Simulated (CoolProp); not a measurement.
The fluid at 401.24 K and 5.71 MPa (supercritical) is heated at constant pressure to 463.7 K. The same conditions are run with several fluids, on thermodynamics alone (safety and materials aside).

Computed with CoolProp (reference Helmholtz-energy equation of state of each fluid (sulfur hexafluoride: Guder 2009; R115: Lemmon 2016; R1123: Akasaka 2020; normal hydrogen: Leachman 2009; R152A: Outcalt 1996)).

```tsv
fluid	heat (kJ/kg)	final density (kg/m³)
sulfur hexafluoride	59.3	245
R115	74.4	297
R1123	77.6	138
normal hydrogen	909	2.92
R152A	170	132
```
